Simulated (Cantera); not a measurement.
An adiabatic, constant-volume homogeneous reactor starts with CH4 : O2 : N2 : H2O = 1 : 1 : 3.76 : 0.18 (molar parts), equivalence ratio 2.0, at 1223 K and 2180 Torr. Integrator tolerance rtol = 1e-08.

Cantera simulation using GRI-Mech 3.0 (53 species, 325 reactions); the numbers are that mechanism's predictions, not measurements.

```json
[
 {"quantity": "time of steepest temperature rise", "before": "18.6 ms", "after": "20.1 ms"},
 {"quantity": "temperature at 5.00 s", "before": "2563 K", "after": "2508 K"},
 {"quantity": "equilibrium temperature", "before": "2563 K", "after": "2508 K"},
 {"quantity": "x(CH4) at 5.00 s", "before": "4.33e-10 (gas-phase equilibrium 4.87e-10)", "after": "3.87e-10 (gas-phase equilibrium 4.37e-10)"},
 {"quantity": "x(O2) at 5.00 s", "before": "7.99e-6 (gas-phase equilibrium 7.99e-6)", "after": "7.03e-6 (gas-phase equilibrium 7.03e-6)"},
 {"quantity": "x(H2O) at 5.00 s", "before": "0.150 (gas-phase equilibrium 0.150)", "after": "0.177 (gas-phase equilibrium 0.177)"},
 {"quantity": "x(H2O2) at 5.00 s", "before": "9.10e-9 (gas-phase equilibrium 9.10e-9)", "after": "8.88e-9 (gas-phase equilibrium 8.88e-9)"},
 {"quantity": "x(CH2O) at 5.00 s", "before": "5.73e-8 (gas-phase equilibrium 5.73e-8)", "after": "5.15e-8 (gas-phase equilibrium 5.15e-8)"}
]
```

### Question
Which change was made?
A. N2 3.76 to 5.3 parts
B. CH4 1 to 2.9 parts
C. initial temperature 1223 to 1250 K
D. H2O 0.18 to 0.44 parts

### Answer
D, H2O 0.18 to 0.44 parts
